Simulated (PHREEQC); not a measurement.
2.2 mol of Pyrite (FeS2) reacts with 1 kg of water at 25 °C by the database's rate law, with log area 0.4 (m² per mol), exponents 0.67, 0.5 (O2) and -0.11 (H+). Oxygen alone is held at its pressure in air (log pO2 = -0.68). CO2 from the air is kept out. Solids allowed: Fe(OH)3(a). Others were left out.

Equilibrium calculation in PHREEQC: ion-association model, phreeqc.dat.

```csv
time (s),pH,dissolved Fe (mol/kgw),dissolved S (mol/kgw),Fe(OH)3(a) (mol)
62500,3.59,8.46e-5,0.000198,1.45e-5
125000,3.40,0.000185,0.000374,2.23e-6
187500,3.28,0.000272,0.000543,0
250000,3.20,0.000354,0.000708,0
312500,3.14,(withheld),0.000870,0
375000,3.09,0.000515,0.00103,0
437500,3.05,(withheld),0.00119,0
500000,3.02,0.000672,0.00134,0
562500,2.99,0.000750,0.00150,0
625000,2.96,0.000827,0.00165,0
687500,2.94,0.000903,0.00181,0
750000,2.91,0.000979,0.00196,0
812500,2.89,(withheld),0.00211,0
875000,2.87,(withheld),0.00226,0
937500,(withheld),0.00120,0.00241,0
1000000,2.84,0.00128,0.00256,0
```

Q: Complete the blanks.

A: 
- 312500, dissolved Fe (mol/kgw): 0.000435
- 437500, dissolved Fe (mol/kgw): 0.000594
- 812500, dissolved Fe (mol/kgw): 0.00105
- 875000, dissolved Fe (mol/kgw): 0.00113
- 937500, pH: 2.86
